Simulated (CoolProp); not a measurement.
The fluid at 298.15 K and 0.0692 MPa is compressed adiabatically to 0.219 MPa with isentropic efficiency 1. The same conditions are run with several fluids, on thermodynamics alone (safety and materials aside).

Model: reference Helmholtz-energy equation of state of each fluid (isopentane: Lemmon 2006; ethylene: Smukala 2000; hydrogen chloride: Thol 2018; R125: Lemmon 2005; R142b: Lemmon 2006), in CoolProp.

```tsv
fluid	work (kJ/kg)	final temperature (K)	final phase	final density (kg/m³)
isopentane	39.2	325.3	___	6.34
ethylene	___	367.4	gas	___
hydrogen chloride	___	414.3	gas	___
R125	___	329.9	gas	___
R142b	29.3	334.6	gas	8.22
```

Task: Some entries are withheld; supply them.

Result: 
- isopentane, final phase: two-phase, vapour fraction 0.996
- ethylene, work (kJ/kg): 113
- ethylene, final density (kg/m³): 2.02
- hydrogen chloride, work (kJ/kg): 92.3
- hydrogen chloride, final density (kg/m³): 2.33
- R125, work (kJ/kg): 24.6
- R125, final density (kg/m³): 9.81
